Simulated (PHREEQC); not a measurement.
Part of a PHREEQC output (ion-association model, phreeqc.dat) (species under 1e-09 mol/kgw left out):

```
Initial solution 1.

-----------------------------Solution composition------------------------------

	Elements           Molality       Moles

	K                 1.080e-03   1.080e-03
	P                 2.305e-01   2.305e-01

----------------------------Description of solution----------------------------

                                       pH  =   1.445      Charge balance
                                       pe  =   4.000
    Specific Conductance (µS/cm,  25°C)  = 14077
                        Density (g/cm³)  =   1.00921
                               Volume (L)  =   1.01331
                        Activity of water  =   0.995
                 Ionic strength (mol/kgw)  =   4.283e-02
                       Mass of water (kg)  =   1.000e+00
                 Total alkalinity (eq/kg)  =  -2.295e-01
                       Temperature (°C)  =  25.00
                  Electrical balance (eq)  =   2.007e-16
 Percent error, 100*(Cat-|An|)/(Cat+|An|)  =   0.00
                               Iterations  =  13
                                  Total H  = 1.117030e+02
                                  Total O  = 5.642838e+01

----------------------------Distribution of species----------------------------

                                               Log       Log       Log    mole V
   Species          Molality    Activity  Molality  Activity     Gamma  cm³/mol

   H+              4.175e-02   3.591e-02    -1.379    -1.445    -0.065      0.00
   H2O             5.551e+01   9.954e-01     1.744    -0.002     0.000     18.07
K             1.080e-03
   K+              1.080e-03   8.888e-04    -2.967    -3.051    -0.085      9.16
P             2.305e-01
   H3PO4           1.877e-01   1.896e-01    -0.727    -0.722     0.004     47.41
   H2PO4-          4.283e-02   3.586e-02    -1.368    -1.445    -0.077     33.42
   HPO4-2          1.281e-07   6.200e-08    -6.893    -7.208    -0.315      7.37

------------------------------Saturation indices-------------------------------

  Phase               SI** log IAP   log K(298 K,   1 atm)

  H2(g)           -10.94    -14.04   -3.10  H2
  H2O(g)           -1.50     -0.00    1.50  H2O
  O2(g)           -61.41    -64.30   -2.89  O2

**For a gas, SI = log10(fugacity). Fugacity = pressure * phi / 1 atm.
  For ideal gases, phi = 1.
```

Q: What share of the P does its main species hold, and what mean charge does dissolved P carry?

A: H3PO4 holds 81 % of the P; over all its species the charge per P is -0.19.

No solid was allowed to form. Species that the database lacks are ignored. Rows of some solids may be left out of the saturation table. The pe isn't typed and stays at its default of 4, so the indices of metals, sulfur and redox gases mean little.
